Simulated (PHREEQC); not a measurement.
Dissolve 0.024 mol Fe(NO3)3 per kg of water at 25 °C. Closed to the air; pH follows from the charge balance.

Model: ion-association model, phreeqc.dat, run in PHREEQC.

Q: Give the saturation index SI = log(IAP/K) of Hematite (Fe2O3), Goethite (FeOOH), Fe(OH)3(a) (Fe(OH)3), before anything precipitates. Which could form?

A: Hematite +10.67; Goethite +4.33; Fe(OH)3(a) -1.56. Supersaturated: Hematite, Goethite. (pH 2.02.)
